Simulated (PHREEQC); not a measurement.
Part of a PHREEQC output (ion-association model, wateq4f.dat) (species under 1e-09 mol/kgw left out):

```
Initial solution 1.

-----------------------------Solution composition------------------------------

	Elements           Molality       Moles

	B                 1.520e-04   1.520e-04
	F                 2.000e-02   2.000e-02
	Na                7.600e-05   7.600e-05

----------------------------Description of solution----------------------------

                                       pH  =   2.728      Charge balance
                                       pe  =   4.000
                        Activity of water  =   1.000
                 Ionic strength (mol/kgw)  =   2.048e-03
                       Mass of water (kg)  =   1.000e+00
                 Total alkalinity (eq/kg)  =  -1.992e-02
                       Temperature (°C)  =  90.00
                  Electrical balance (eq)  =   1.263e-20
 Percent error, 100*(Cat-|An|)/(Cat+|An|)  =   0.00
                               Iterations  =  14
                                  Total H  = 1.110321e+02
                                  Total O  = 5.550630e+01

----------------------------Distribution of species----------------------------

                                               Log       Log       Log    mole V
   Species          Molality    Activity  Molality  Activity     Gamma  cm³/mol

   H+              1.972e-03   1.869e-03    -2.705    -2.728    -0.023      0.00
   H2O             5.551e+01   9.996e-01     1.744    -0.000     0.000     18.66
B             1.520e-04
   BF4-            1.159e-04   1.093e-04    -3.936    -3.961    -0.026     (0)
   H3BO3           1.893e-05   1.894e-05    -4.723    -4.723     0.000     (0)
   BF3OH-          9.679e-06   9.127e-06    -5.014    -5.040    -0.026     (0)
   BF2(OH)2-       7.430e-06   7.007e-06    -5.129    -5.154    -0.026     (0)
   BF(OH)3-        2.358e-08   2.224e-08    -7.627    -7.653    -0.026     (0)
F             2.000e-02
   HF              1.733e-02   1.734e-02    -1.761    -1.761     0.000     (0)
   F-              1.787e-03   1.686e-03    -2.748    -2.773    -0.025     (0)
   HF2-            1.282e-04   1.209e-04    -3.892    -3.917    -0.025     (0)
   BF4-            1.159e-04   1.093e-04    -3.936    -3.961    -0.026     (0)
   H2F2            5.823e-05   5.826e-05    -4.235    -4.235     0.000     (0)
   BF3OH-          9.679e-06   9.127e-06    -5.014    -5.040    -0.026     (0)
   BF2(OH)2-       7.430e-06   7.007e-06    -5.129    -5.154    -0.026     (0)
   NaF             6.957e-08   6.960e-08    -7.158    -7.157     0.000     (0)
   BF(OH)3-        2.358e-08   2.224e-08    -7.627    -7.653    -0.026     (0)
Na            7.600e-05
   Na+             7.593e-05   7.172e-05    -4.120    -4.144    -0.025     (0)
   NaF             6.957e-08   6.960e-08    -7.158    -7.157     0.000     (0)

------------------------------Saturation indices-------------------------------

  Phase               SI** log IAP   log K(363 K,   1 atm)

  H2(g)           -13.46    -16.84   -3.38  H2
  H2O(g)           -0.13     -0.00    0.13  H2O
  O2(g)           -38.37    -41.48   -3.11  O2

**For a gas, SI = log10(fugacity). Fugacity = pressure * phi / 1 atm.
  For ideal gases, phi = 1.
```

Task: What share of the F does its main species hold, and what mean charge does dissolved F carry?

Result: HF holds 87 % of the F; over all its species the charge per F is -0.10.

Precipitation was switched off in this run. Species that the database lacks are ignored. Constants without temperature data keep their 25 °C values here. Real BF4- forms and hydrolyses slowly; the run takes it at equilibrium. Rows of some solids may be left out of the saturation table. The pe isn't typed and stays at its default of 4, so the indices of metals, sulfur and redox gases mean little. Solids whose constants lack an enthalpy keep their 25 °C log K in the table.
